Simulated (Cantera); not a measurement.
A Cantera script and what it prints.

```python
import numpy as np
import cantera as ct

gas_names = """
    Electron C C+ C- CF CF+ CF2 CF2+ CF3 CF3+ CF4 CH CH+ CHF3 CH2 CH2F2 CH3 CH3F CH4 C2 C2+ C2- C2F2
    C2F4 C2H C2HF C2H2,acetylene C2H2,vinylidene C2H3,vinyl C2H4 C2H5 C2H6 C3 C3H3,propargyl C3H4,allene
    C3H4,propyne C3H4,cyclo- C3H5,allyl C3H6,propylene C3H6,cyclo- C3H7,n-propyl C3H7,i-propyl C3H8 C4
    C4H2 C4H4,1,3-cyclo- C4H6,butadiene C4H6,2-butyne C4H6,cyclo- C4H8,1-butene C4H8,cis2-buten
    C4H8,tr2-butene C4H8,isobutene C4H8,cyclo- C4H9,n-butyl C4H9,i-butyl C4H9,s-butyl C4H9,t-butyl
    C4H10,isobutane C4H10,n-butane C5 C5H6,1,3cyclo- C5H8,cyclo- C5H10,1-pentene C5H10,cyclo-
    C5H11,pentyl C5H11,t-pentyl C5H12,n-pentane C5H12,i-pentane CH3C(CH3)2CH3 C6H2 C6H5,phenyl C6H6
    C6H10,cyclo- C6H12,1-hexene C6H12,cyclo- C6H13,n-hexyl C7H7,benzyl C7H8 C7H14,1-heptene
    C7H15,n-heptyl C7H16,n-heptane C8H8,styrene C8H10,ethylbenz C8H16,1-octene C8H17,n-octyl
    C8H18,isooctane C8H18,n-octane C9H19,n-nonyl C10H8,naphthale C10H21,n-decyl C12H9,o-bipheny
    C12H10,bipheny F F+ F- F2 H H+ H- HF H2 H2+ H2- H2F2 H3F3 H4F4 H5F5 H6F6 H7F7
""".split()
cond_names = """
    C(gr) C6H6(L) C7H8(L) C8H18(L),n-octa
""".split()


def load(file, names, dense=False):
    # The tables refer to 1 bar. Condensed volumes are neglected.
    table = {s.name: s for s in ct.Species.list_from_file(file)}
    out = []
    for n in names:
        d = dict(table[n].input_data)
        d["thermo"] = dict(d["thermo"], **{"reference-pressure": 1e5})
        if dense:
            d["equation-of-state"] = {"model": "constant-volume", "density": "1e6 g/cm^3"}
        out.append(ct.Species.from_dict(d))
    return out


gas = ct.Solution(thermo="ideal-gas", species=load("nasa_gas.yaml", gas_names))
cond = {s.name: ct.Solution(thermo="fixed-stoichiometry", species=[s], name=s.name)
        for s in load("nasa_condensed.yaml", cond_names, dense=True)}
atoms = {
    'C2F6': {'C': 2, 'F': 6},
    'CH4': {'C': 1, 'H': 4},
    'H2': {'H': 2},
}
top_T = {'C(gr)': 4500}  # K; cautious upper limits of use, not melting points


def equilibrate(T, P, feed):
    n = {}
    for name, mol in feed.items():
        for a, k in atoms[name].items():
            n[a] = n.get(a, 0.0) + k * mol
    gas.TPX = T, P, n
    mass = sum(n.values()) * gas.mean_molecular_weight
    gas.equilibrate("TP")
    valid = [c for c in cond.values() if c.min_temp <= T <= top_T.get(c.name, c.max_temp)]
    mix = ct.Mixture([(gas, mass / gas.mean_molecular_weight)] + [(c, 0.0) for c in valid])
    mix.T, mix.P = T, P
    mix.equilibrate("TP", solver="vcs", rtol=1e-11, max_steps=5000)
    return mix


results = []
feed = {'C2F6': 1, 'CH4': 0.014, 'H2': 12}  # mol
P = 4.8  # Pa
for T in [2500, 2750, 3000, 3250, 3500, 3750, 4000, 4250, 4500, 4750, 5000]:
    mix = equilibrate(T, P, feed)
    results.append((T, P, feed, dict(zip(mix.species_names, mix.species_moles))))

top = {s: max(r[3][s] / sum(r[3][g] for g in gas_names) for r in results) for s in gas_names}
cols = sorted((s for s in top if top[s] > 1e-06), key=lambda s: -top[s])[:9]
seen = [c for c in cond_names if any(r[3].get(c, 0) > 1e-12 for r in results)]
print("log10 of partial pressures in bar; condensed amounts in mol")
print(f"{'T/K':>10s}" + "".join(f"{s[:9]:>10s}" for s in cols + seen))
for T, P, feed, n in results:
    ng = sum(n[g] for g in gas_names)
    print(f"{T:10.4g}" + "".join(f"{np.log10(max(n[s] / ng * P / 1e5, 1e-99)):10.3f}" for s in cols)
          + "".join(f"{n.get(c, 0):10.4g}" for c in seen))
```

Result:

```
log10 of partial pressures in bar; condensed amounts in mol
       T/K         H        HF         F         C        H2        C3        C2  Electron        C+     C(gr)
      2500    -4.477    -4.934    -6.336    -6.779    -5.754    -6.304    -7.339   -12.341   -15.000     1.091
      2750    -4.455    -5.154    -5.451    -5.902    -6.581    -6.211    -6.746   -11.092   -13.206         0
      3000    -4.448    -5.757    -5.121    -5.560    -7.292    -7.300    -7.029   -10.435   -11.706         0
      3250    -4.445    -6.491    -5.060    -5.524    -7.902    -8.987    -7.777   -10.045   -10.520         0
      3500    -4.444    -7.165    -5.049    -5.521    -8.430   -10.517    -8.473    -9.564    -9.671         0
      3750    -4.444    -7.758    -5.047    -5.521    -8.890   -11.851    -9.082    -9.028    -9.052         0
      4000    -4.444    -8.280    -5.047    -5.521    -9.292   -13.020    -9.616    -8.528    -8.537         0
      4250    -4.444    -8.741    -5.047    -5.522    -9.648   -14.055   -10.088    -8.080    -8.087         0
      4500    -4.444    -9.152    -5.047    -5.524    -9.965   -14.978   -10.511    -7.678    -7.688         0
      4750    -4.444    -9.520    -5.047    -5.528   -10.249   -15.811   -10.894    -7.318    -7.332         0
      5000    -4.445    -9.853    -5.048    -5.536   -10.506   -16.573   -11.248    -6.994    -7.012         0
```

Equilibrium computed with Cantera from the NASA thermochemical tables; the gas is ideal and each condensed phase is pure. The feed counts by its element totals alone.
